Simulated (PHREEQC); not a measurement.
Predominance of Cd at 25 °C: total Cd 4e-06 mol/kgw, S(6) 0.00016, C(4) 0.079, in an inert sodium salt; pH is set by adding NaOH or an inert acid, and the ionic strength runs from 0.23 to 0.46 mol/kgw over the map. No CO2 enters from the air. The second axis is pe, inside the stability field of water, with full redox equilibrium; C(-4) is shut off. The run lets Cd(OH)2, Otavite, Greenockite, CdMetal precipitate or redissolve, and no other solid.  Each point names the form that holds most of the Cd.

The numbers come from PHREEQC with the ion-association model, wateq4f.dat.

### Question
At pe = -4, how does the predominant form change with pH (grid from 5 to 13, step 1)?

### Answer
Greenockite (solid) at pH 5 to 8; Otavite (solid) at pH 9 to 11; Cd(OH)2 (solid) at pH 12 to 13.

Phases and species missing from the database can't appear, and slow reactions may keep a real system off this map.
